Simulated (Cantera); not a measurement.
# Reactions in the system H-O-Ti

Cantera with NASA thermochemical tables; ideal gases at 1 bar, condensed phases pure. Values are per mole of reaction as written; species without (g) are pure solids or liquids, kept so even where they would boil at 1 bar. TiO: taken at fixed stoichiometry.

TiO + H(g) = OH(g) + Ti

```tsv
T (K)	ΔH° (kJ)	ΔS° (J/K)	ΔG° (kJ)	log10 K
450	362.7	61.5	335.0	-38.89
500	362.1	60.3	332.0	-34.68
550	361.5	59.1	329.0	-31.25
600	360.8	57.9	326.1	-28.39
650	360.1	56.8	323.2	-25.97
```

Ti3O5 + 2 H2(g) = 3 TiO + 2 H2O(g)

| T (K) | ΔH° (kJ) | ΔS° (J/K) | ΔG° (kJ) | log10 K |
|---|---|---|---|---|
| 450 | 342.2 | 77.1 | 307.5 | -35.70 |
| 500 | 327.5 | 44.6 | 305.2 | -31.89 |
| 550 | 326.2 | 42.1 | 303.1 | -28.78 |
| 600 | 325.1 | 40.1 | 301.0 | -26.20 |
| 650 | 324.0 | 38.4 | 299.0 | -24.03 |
